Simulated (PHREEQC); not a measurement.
PHREEQC input (Pitzer model, pitzer.dat):

```
SOLUTION 1
  temp 70
  units mol/kgw
  pH 7 charge
  Cl 0.17
  Mg 0.085
  S(6) 6.8e-05
  Na 0.000136
END
```

Output (species under 1e-08 mol/kgw left out):

```
Initial solution 1.

-----------------------------Solution composition------------------------------

	Elements           Molality       Moles

	Cl                1.700e-01   1.700e-01
	Mg                8.500e-02   8.500e-02
	Na                1.360e-04   1.360e-04
	S(6)              6.800e-05   6.800e-05

----------------------------Description of solution----------------------------

                                       pH  =   5.963      Charge balance
                                       pe  =   4.000
    Specific Conductance (µS/cm,  70°C)  = 32819
                        Density (g/cm³)  =   0.98448
                               Volume (L)  =   1.02399
                        Activity of water  =   0.996
                 Ionic strength (mol/kgw)  =   2.552e-01
                       Mass of water (kg)  =   1.000e+00
                 Total alkalinity (eq/kg)  =   2.597e-14
                       Temperature (°C)  =  70.00
                  Electrical balance (eq)  =   3.904e-10
 Percent error, 100*(Cat-|An|)/(Cat+|An|)  =   0.00
                               Iterations  =  11
                         Gamma iterations  =   3
                      Osmotic coefficient  =   0.84638
                         Density of water  =   0.97776
                                  Total H  = 1.110124e+02
                                  Total O  = 5.550649e+01

----------------------------Distribution of species----------------------------

                                                    MacInnes  MacInnes
                                MacInnes       Log       Log       Log    mole V
   Species          Molality    Activity  Molality  Activity     Gamma  cm³/mol

   H+              1.471e-06   1.088e-06    -5.832    -5.963    -0.131      0.00
   OH-             2.752e-07   1.479e-07    -6.560    -6.830    -0.270     -3.28
   H2O             5.551e+01   9.961e-01     1.744    -0.002     0.000     18.43
Cl            1.700e-01
   Cl-             1.700e-01   1.165e-01    -0.770    -0.934    -0.164     18.41
Mg            8.500e-02
   Mg+2            8.500e-02   2.359e-02    -1.071    -1.627    -0.557    -22.21
   MgOH+           1.200e-06   1.017e-06    -5.921    -5.993    -0.072     (0)
Na            1.360e-04
   Na+             1.360e-04   9.798e-05    -3.866    -4.009    -0.142      0.47
S(6)          6.800e-05
   SO4-2           6.800e-05   6.900e-06    -4.168    -5.161    -0.994     17.42

------------------------------Saturation indices-------------------------------

  Phase               SI** log IAP   log K(343 K,   1 atm)

  Bischofite       -7.55     -3.51    4.04  MgCl2:6H2O
  Brucite          -4.87    -15.29  -10.41  Mg(OH)2
  Epsomite         -5.19     -6.80   -1.61  MgSO4:7H2O
  H2O(g)           -0.52     -0.00    0.51  H2O
  Halite           -6.56     -4.94    1.62  NaCl
  Hexahydrite      -5.10     -6.80   -1.69  MgSO4:6H2O
  Kieserite        -5.54     -6.79   -1.25  MgSO4:H2O
  Leonhardite      -5.91     -6.80   -0.89  MgSO4:4H2O
  MgCl2_2H2O      -14.80     -3.50   11.30  MgCl2:2H2O
  MgCl2_4H2O       -9.57     -3.50    6.07  MgCl2:4H2O
  Mirabilite      -13.26    -13.20    0.07  Na2SO4:10H2O
  Pentahydrite     -5.51     -6.80   -1.28  MgSO4:5H2O
  Thenardite      -12.65    -13.18   -0.53  Na2SO4

**For a gas, SI = log10(fugacity). Fugacity = pressure * phi / 1 atm.
  For ideal gases, phi = 1.
```

Precipitation was switched off in this run. Away from 25 °C the constants follow the database's enthalpies or fits; those with neither stay at their 25 °C values. Rows of some solids may be left out of the saturation table. The pe isn't typed and stays at its default of 4, so the indices of metals, sulfur and redox gases mean little. Solids whose constants lack an enthalpy keep their 25 °C log K in the table.
